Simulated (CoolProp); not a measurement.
The fluid at 471.54 K and 0.0505 MPa expands adiabatically to 0.00346 MPa with isentropic efficiency 0.7. The same conditions are run with several fluids, on thermodynamics alone (safety and materials aside).

Computed with CoolProp (reference Helmholtz-energy equation of state of each fluid (n-dodecane: Lemmon 2004; cis-2-butene: Lemmon 2005; isopentane: Lemmon 2006; R125: Lemmon 2005)).

```json
[
 {"fluid": "n-dodecane", "work (kJ/kg)": "?", "final temperature (K)": "?", "final density (kg/m³)": "0.157"},
 {"fluid": "cis-2-butene", "work (kJ/kg)": "?", "final temperature (K)": "411.6", "final density (kg/m³)": "0.0567"},
 {"fluid": "isopentane", "work (kJ/kg)": "?", "final temperature (K)": "430.5", "final density (kg/m³)": "0.0698"},
 {"fluid": "R125", "work (kJ/kg)": "?", "final temperature (K)": "414.8", "final density (kg/m³)": "?"}
]
```

**Question.** Some entries are withheld; supply them.

**Answer.** 
- n-dodecane, work (kJ/kg): 41.3
- n-dodecane, final temperature (K): 452.6
- cis-2-butene, work (kJ/kg): 119
- isopentane, work (kJ/kg): 95.3
- R125, work (kJ/kg): 55.8
- R125, final density (kg/m³): 0.120
